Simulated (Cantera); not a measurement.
An isothermal, constant-pressure homogeneous reactor starts with CH4 : CO2 = 1 : 1.7 (molar parts), at 1400 K and 1.50 bar. Integrator tolerance rtol = 1e-08.

Computed with Cantera and GRI-Mech 3.0 (53 species, 325 reactions).

Q: What does this change do: pressure from 1.50 bar to 4.10 bar?

A: 
| quantity | before | after |
|---|---|---|
| x(CH4) at 100 s | 0.0576 (gas-phase equilibrium 7.98e-6) | 0.0821 (gas-phase equilibrium 5.96e-5) |
| x(CO2) at 100 s | 0.139 (gas-phase equilibrium 0.0613) | 0.148 (gas-phase equilibrium 0.0614) |
| x(H2O2) at 100 s | <1e-12 (gas-phase equilibrium <1e-12) | <1e-12 (gas-phase equilibrium <1e-12) |
| x(CH3) at 100 s | 1.00e-5 (gas-phase equilibrium 1.10e-9) | 9.14e-6 (gas-phase equilibrium 4.96e-9) |
| x(O2) at 100 s | <1e-12 (gas-phase equilibrium <1e-12) | <1e-12 (gas-phase equilibrium <1e-12) |
| x(OH) at 100 s | 2.53e-8 (gas-phase equilibrium 1.20e-8) | 1.54e-8 (gas-phase equilibrium 7.25e-9) |
| x(CH2CO) at 100 s | 4.68e-6 (gas-phase equilibrium 9.65e-11) | 3.01e-6 (gas-phase equilibrium 7.20e-10) |
